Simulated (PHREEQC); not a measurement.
MgCl2 is added in steps, without added water, to 1 kg of water holding 0.032 mol/kgw CdSO4 and 0.044 mol/kgw Na2SO4, at 25 °C. O2 is buffered at 0.21 atm. CO2 is held at log p = -1 (atm). Solids allowed: Brucite, Hydromagnesite, Cd(OH)2, Otavite, CdOHCl, Halite, Mirabilite, Epsomite, Nahcolite, Natron. Others were left out.

Base run: PHREEQC, ion-association model, wateq4f.dat. Each further column changes one thing. The table gives Mg+2 (mol/kgw).

```json
[
 {"MgCl2 added (mol)": "0", "base": "0", "temperature from 25 to 45 °C": "0", "CdSO4 from 0.032 to 0.0288 mol/kgw": "0", "temperature from 25 to 70 °C": "0", "no solid may form": "0"},
 {"MgCl2 added (mol)": "0.0195", "base": "0.00992", "temperature from 25 to 45 °C": "0.00801", "CdSO4 from 0.032 to 0.0288 mol/kgw": "0.00995", "temperature from 25 to 70 °C": "…", "no solid may form": "0.00992"},
 {"MgCl2 added (mol)": "0.0455", "base": "0.0253", "temperature from 25 to 45 °C": "…", "CdSO4 from 0.032 to 0.0288 mol/kgw": "0.0255", "temperature from 25 to 70 °C": "…", "no solid may form": "0.0253"},
 {"MgCl2 added (mol)": "0.065", "base": "0.0385", "temperature from 25 to 45 °C": "…", "CdSO4 from 0.032 to 0.0288 mol/kgw": "0.0390", "temperature from 25 to 70 °C": "0.0280", "no solid may form": "0.0385"},
 {"MgCl2 added (mol)": "0.0845", "base": "0.0530", "temperature from 25 to 45 °C": "…", "CdSO4 from 0.032 to 0.0288 mol/kgw": "0.0537", "temperature from 25 to 70 °C": "0.0411", "no solid may form": "0.0530"},
 {"MgCl2 added (mol)": "0.1105", "base": "0.0740", "temperature from 25 to 45 °C": "0.0675", "CdSO4 from 0.032 to 0.0288 mol/kgw": "0.0750", "temperature from 25 to 70 °C": "…", "no solid may form": "0.0740"},
 {"MgCl2 added (mol)": "0.13", "base": "0.0906", "temperature from 25 to 45 °C": "…", "CdSO4 from 0.032 to 0.0288 mol/kgw": "0.0918", "temperature from 25 to 70 °C": "0.0779", "no solid may form": "0.0906"}
]
```

**Question.** Some entries are withheld; supply them.

**Answer.** 
- 0.0195, temperature from 25 to 70 °C: 0.00620
- 0.0455, temperature from 25 to 45 °C: 0.0212
- 0.0455, temperature from 25 to 70 °C: 0.0171
- 0.065, temperature from 25 to 45 °C: 0.0332
- 0.0845, temperature from 25 to 45 °C: 0.0470
- 0.1105, temperature from 25 to 70 °C: 0.0613
- 0.13, temperature from 25 to 45 °C: 0.0840

 Constants without temperature data keep their 25 °C values here.
